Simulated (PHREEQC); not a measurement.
Na2S is added in steps, without added water, to 1 kg of water holding 0.00041 mol Na2SiF6, at 65 °C. The system is closed to oxygen. CO2 from the air is kept out. The run lets SiO2(a) precipitate or redissolve, and no other solid.

Base run: PHREEQC, ion-association model, wateq4f.dat. Each further column changes one thing. The table gives H3SiO4- (mol/kgw).

```csv
Na2S added (mol),base,Na2SiF6 from 0.00041 to 8.2e-05 mol/kgw,Na2SiF6 replaced by (NH4)2SiF6 at the same molality,0.00042 mol/kgw Na2CO3 added,no solid may form
0,5.40e-10,[?],5.40e-10,1.56e-9,5.40e-10
0.0003125,1.13e-9,1.73e-6,1.13e-9,8.26e-9,1.13e-9
0.000625,3.68e-9,[?],3.68e-9,[?],3.68e-9
0.0009375,2.45e-7,5.46e-5,2.37e-7,2.20e-6,2.45e-7
0.00125,1.55e-6,6.18e-5,1.36e-6,3.03e-5,1.55e-6
0.001563,1.06e-5,6.59e-5,4.82e-6,0.000144,1.06e-5
0.001875,0.000123,6.85e-5,1.58e-5,0.000222,0.000123
0.002188,0.000221,7.03e-5,4.37e-5,0.000270,0.000221
0.0025,0.000276,7.16e-5,0.000105,0.000301,0.000276
```

Question: Fill in the missing entries.

Answer: 
- 0, Na2SiF6 from 0.00041 to 8.2e-05 mol/kgw: 2.31e-10
- 0.000625, Na2SiF6 from 0.00041 to 8.2e-05 mol/kgw: 3.96e-5
- 0.000625, 0.00042 mol/kgw Na2CO3 added: 4.09e-7

The polysulfide entries of wateq4f.dat were taken out for this run. Away from 25 °C the constants follow the database's enthalpies or fits; those with neither stay at their 25 °C values. SiF6-2 is the database's only silicon fluoride. Solids allowed in the column '0.00042 mol/kgw Na2CO3 added': SiO2(a), Nahcolite, Natron.
